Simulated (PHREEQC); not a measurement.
Part of a PHREEQC output (ion-association model, phreeqc.dat) (species under 1e-09 mol/kgw left out):

```
Initial solution 1.

-----------------------------Solution composition------------------------------

	Elements           Molality       Moles

	B                 8.300e-05   8.300e-05
	F                 1.003e-01   1.003e-01
	Na                8.300e-05   8.300e-05

----------------------------Description of solution----------------------------

                                       pH  =   2.298      Charge balance
                                       pe  =   4.000
    Specific Conductance (µS/cm,  87°C)  = 5476
                        Density (g/cm³)  =   0.96801
                               Volume (L)  =   1.03513
                        Activity of water  =   0.998
                 Ionic strength (mol/kgw)  =   5.544e-03
                       Mass of water (kg)  =   1.000e+00
                 Total alkalinity (eq/kg)  =  -1.002e-01
                       Temperature (°C)  =  87.00
                  Electrical balance (eq)  =  -3.653e-13
 Percent error, 100*(Cat-|An|)/(Cat+|An|)  =  -0.00
                               Iterations  =  10
                                  Total H  = 1.111124e+02
                                  Total O  = 5.550622e+01

----------------------------Distribution of species----------------------------

                                               Log       Log       Log    mole V
   Species          Molality    Activity  Molality  Activity     Gamma  cm³/mol

   H+              5.461e-03   5.036e-03    -2.263    -2.298    -0.035      0.00
   H2O             5.551e+01   9.982e-01     1.744    -0.001     0.000     18.63
B             8.300e-05
   BF4-            8.163e-05   7.457e-05    -4.088    -4.127    -0.039     (0)
   BF3OH-          1.185e-06   1.082e-06    -5.926    -5.966    -0.039     (0)
   BF2(OH)2-       1.527e-07   1.395e-07    -6.816    -6.855    -0.039     (0)
   H3BO3           3.145e-08   3.149e-08    -7.502    -7.502     0.001     41.95
F             1.003e-01
   HF              9.301e-02   9.313e-02    -1.031    -1.031     0.001     13.99
   F-              3.930e-03   3.587e-03    -2.406    -2.445    -0.040     -3.03
   HF2-            1.531e-03   1.398e-03    -2.815    -2.854    -0.039     22.12
   BF4-            8.163e-05   7.457e-05    -4.088    -4.127    -0.039     (0)
   BF3OH-          1.185e-06   1.082e-06    -5.926    -5.966    -0.039     (0)
   NaF             1.562e-07   1.564e-07    -6.806    -6.806     0.001      8.53
   BF2(OH)2-       1.527e-07   1.395e-07    -6.816    -6.855    -0.039     (0)
Na            8.300e-05
   Na+             8.284e-05   7.577e-05    -4.082    -4.120    -0.039      0.23
   NaF             1.562e-07   1.564e-07    -6.806    -6.806     0.001      8.53

------------------------------Saturation indices-------------------------------

  Phase               SI** log IAP   log K(360 K,   1 atm)

  H2(g)           -12.85    -15.97   -3.12  H2
  H2O(g)           -0.21     -0.00    0.21  H2O
  O2(g)           -40.77    -43.88   -3.11  O2

**For a gas, SI = log10(fugacity). Fugacity = pressure * phi / 1 atm.
  For ideal gases, phi = 1.
```

Q: What share of the F does its main species hold, and what mean charge does dissolved F carry?

A: HF holds 93 % of the F; over all its species the charge per F is -0.06.

Precipitation was switched off in this run. Constants without temperature data keep their 25 °C values here. Real BF4- forms and hydrolyses slowly; the run takes it at equilibrium. Rows of some solids may be left out of the saturation table. The pe isn't typed and stays at its default of 4, so the indices of metals, sulfur and redox gases mean little. The printed conductance leaves out ions that have no diffusion coefficient in the database. Solids whose constants lack an enthalpy keep their 25 °C log K in the table.
